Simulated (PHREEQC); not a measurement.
PHREEQC input (ion-association model, phreeqc.dat):

```
SOLUTION 1
  temp 45
  units mg/L
  pH 2.02
  pe 9.8
  Na 134
  K 0.000967
  Ca 544
  Mg 26.5
  Cl 278
  S(6) 2290 as SO4
  Br 1.82
  Cu(2) 1.17
  Al 1.98
END
```

Output (species under 1e-10 mol/kgw left out):

```
Initial solution 1.

-----------------------------Solution composition------------------------------

	Elements           Molality       Moles

	Al                7.363e-05   7.363e-05
	Br                2.285e-05   2.285e-05
	Ca                1.362e-02   1.362e-02
	Cl                7.867e-03   7.867e-03
	Cu(2)             1.847e-05   1.847e-05
	K                 2.481e-08   2.481e-08
	Mg                1.094e-03   1.094e-03
	Na                5.848e-03   5.848e-03
	S(6)              2.392e-02   2.392e-02

----------------------------Description of solution----------------------------

                                       pH  =   2.020
                                       pe  =   9.800
    Specific Conductance (µS/cm,  45°C)  = 9942
                        Density (g/cm³)  =   0.99296
                               Volume (L)  =   1.01042
                        Activity of water  =   0.999
                 Ionic strength (mol/kgw)  =   5.826e-02
                       Mass of water (kg)  =   1.000e+00
                 Total alkalinity (eq/kg)  =  -2.013e-02
                       Temperature (°C)  =  45.00
                  Electrical balance (eq)  =  -6.544e-05
 Percent error, 100*(Cat-|An|)/(Cat+|An|)  =  -0.09
                               Iterations  =   7
                                  Total H  = 1.110326e+02
                                  Total O  = 5.560188e+01

----------------------------Distribution of species----------------------------

                                               Log       Log       Log    mole V
   Species          Molality    Activity  Molality  Activity     Gamma  cm³/mol

   H+              1.133e-02   9.550e-03    -1.946    -2.020    -0.074      0.00
   H2O             5.551e+01   9.990e-01     1.744    -0.000     0.000     18.19
Al            7.363e-05
   AlSO4+          5.399e-05   4.349e-05    -4.268    -4.362    -0.094     (0)
   Al+3            1.103e-05   2.369e-06    -4.957    -5.626    -0.668    -42.57
   Al(SO4)2-       8.480e-06   6.832e-06    -5.072    -5.165    -0.094     (0)
   AlHSO4+2        1.094e-07   4.615e-08    -6.961    -7.336    -0.375     (0)
   AlOH+2          1.951e-08   8.580e-09    -7.710    -8.067    -0.357    -27.93
Br            2.285e-05
   Br-             2.285e-05   1.803e-05    -4.641    -4.744    -0.103     25.30
Ca            1.362e-02
   Ca+2            9.390e-03   4.144e-03    -2.027    -2.383    -0.355    -17.48
   CaSO4           3.810e-03   3.862e-03    -2.419    -2.413     0.006      8.08
   CaHSO4+         4.176e-04   3.366e-04    -3.379    -3.473    -0.094     (0)
Cl            7.867e-03
   Cl-             7.867e-03   6.278e-03    -2.104    -2.202    -0.098     18.51
   CuCl+           2.949e-07   2.360e-07    -6.530    -6.627    -0.097     -3.11
   CuCl2           9.616e-10   9.745e-10    -9.017    -9.011     0.006     49.01
Cu(2)         1.847e-05
   Cu+2            1.235e-05   5.579e-06    -4.908    -5.253    -0.345    -26.35
   CuSO4           5.825e-06   5.904e-06    -5.235    -5.229     0.006     15.02
   CuCl+           2.949e-07   2.360e-07    -6.530    -6.627    -0.097     -3.11
   CuCl2           9.616e-10   9.745e-10    -9.017    -9.011     0.006     49.01
K             2.481e-08
   K+              2.378e-08   1.894e-08    -7.624    -7.723    -0.099      9.69
   KSO4-           1.032e-09   8.403e-10    -8.986    -9.076    -0.089     34.58
Mg            1.094e-03
   Mg+2            6.162e-04   2.797e-04    -3.210    -3.553    -0.343    -21.93
   MgSO4           4.774e-04   4.838e-04    -3.321    -3.315     0.006      6.42
Na            5.848e-03
   Na+             5.702e-03   4.619e-03    -2.244    -2.335    -0.092     -0.39
   NaSO4-          1.458e-04   1.187e-04    -3.836    -3.926    -0.089     14.70
S(6)          2.392e-02
   SO4-2           1.061e-02   4.554e-03    -1.974    -2.342    -0.367     16.92
   HSO4-           8.382e-03   6.756e-03    -2.077    -2.170    -0.094     41.39
   CaSO4           3.810e-03   3.862e-03    -2.419    -2.413     0.006      8.08
   MgSO4           4.774e-04   4.838e-04    -3.321    -3.315     0.006      6.42
   CaHSO4+         4.176e-04   3.366e-04    -3.379    -3.473    -0.094     (0)
   NaSO4-          1.458e-04   1.187e-04    -3.836    -3.926    -0.089     14.70
   AlSO4+          5.399e-05   4.349e-05    -4.268    -4.362    -0.094     (0)
   Al(SO4)2-       8.480e-06   6.832e-06    -5.072    -5.165    -0.094     (0)
   CuSO4           5.825e-06   5.904e-06    -5.235    -5.229     0.006     15.02
   AlHSO4+2        1.094e-07   4.615e-08    -6.961    -7.336    -0.375     (0)
   KSO4-           1.032e-09   8.403e-10    -8.986    -9.076    -0.089     34.58

------------------------------Saturation indices-------------------------------

  Phase               SI** log IAP   log K(318 K,   1 atm)

  Al(OH)3(a)       -9.15      0.43    9.58  Al(OH)3
  Alunite         -13.45    -17.17   -3.72  KAl3(SO4)2(OH)6
  Gibbsite         -6.63      0.43    7.06  Al(OH)3
  Gypsum           -0.12     -4.73   -4.61  CaSO4:2H2O
  H2(g)           -23.74    -26.87   -3.13  H2
  H2O(g)           -1.03     -0.00    1.03  H2O
  Halite           -6.12     -4.54    1.59  NaCl
  O2(g)           -29.58    -32.59   -3.01  O2
  Sylvite         -10.92     -9.92    0.99  KCl

**For a gas, SI = log10(fugacity). Fugacity = pressure * phi / 1 atm.
  For ideal gases, phi = 1.
```

Precipitation was switched off in this run. Species that the database lacks are ignored. At this temperature some constants are extrapolated from 25 °C, and those without enthalpy data are left unchanged. Rows of some solids may be left out of the saturation table. Solids whose constants lack an enthalpy keep their 25 °C log K in the table.
